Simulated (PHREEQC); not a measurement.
Part of a PHREEQC output (ion-association model, phreeqc.dat) (species under 1e-09 mol/kgw left out):

```
Initial solution 1.

-----------------------------Solution composition------------------------------

	Elements           Molality       Moles

	F                 1.240e-01   1.240e-01
	Na                6.200e-02   6.200e-02

----------------------------Description of solution----------------------------

                                       pH  =   3.348      Charge balance
                                       pe  =   4.000
    Specific Conductance (µS/cm,  59°C)  = 9598
                        Density (g/cm³)  =   0.98664
                               Volume (L)  =   1.01744
                        Activity of water  =   0.997
                 Ionic strength (mol/kgw)  =   6.144e-02
                       Mass of water (kg)  =   1.000e+00
                 Total alkalinity (eq/kg)  =  -6.200e-02
                       Temperature (°C)  =  59.00
                  Electrical balance (eq)  =  -3.540e-14
 Percent error, 100*(Cat-|An|)/(Cat+|An|)  =  -0.00
                               Iterations  =   8
                                  Total H  = 1.110744e+02
                                  Total O  = 5.550622e+01

----------------------------Distribution of species----------------------------

                                               Log       Log       Log    mole V
   Species          Molality    Activity  Molality  Activity     Gamma  cm³/mol

   H+              5.367e-04   4.491e-04    -3.270    -3.348    -0.077      0.00
   H2O             5.551e+01   9.970e-01     1.744    -0.001     0.000     18.31
F             1.240e-01
   HF              5.034e-02   5.106e-02    -1.298    -1.292     0.006     13.54
   F-              5.032e-02   3.954e-02    -1.298    -1.403    -0.105     -1.48
   HF2-            1.112e-02   8.870e-03    -1.954    -2.052    -0.098     22.89
   NaF             1.096e-03   1.111e-03    -2.960    -2.954     0.006      8.13
Na            6.200e-02
   Na+             6.090e-02   4.884e-02    -1.215    -1.311    -0.096     -0.02
   NaF             1.096e-03   1.111e-03    -2.960    -2.954     0.006      8.13

------------------------------Saturation indices-------------------------------

  Phase               SI** log IAP   log K(332 K,   1 atm)

  H2(g)           -14.84    -17.98   -3.14  H2
  H2O(g)           -0.73     -0.00    0.73  H2O
  O2(g)           -43.52    -46.58   -3.06  O2

**For a gas, SI = log10(fugacity). Fugacity = pressure * phi / 1 atm.
  For ideal gases, phi = 1.
```

Question: What share of the Na does its main species hold, and what mean charge does dissolved Na carry?

Answer: Na+ holds 98 % of the Na; over all its species the charge per Na is 0.98.

No solid was allowed to form. Constants without temperature data keep their 25 °C values here. Rows of some solids may be left out of the saturation table. The pe isn't typed and stays at its default of 4, so the indices of metals, sulfur and redox gases mean little. The printed conductance leaves out ions that have no diffusion coefficient in the database. Solids whose constants lack an enthalpy keep their 25 °C log K in the table.
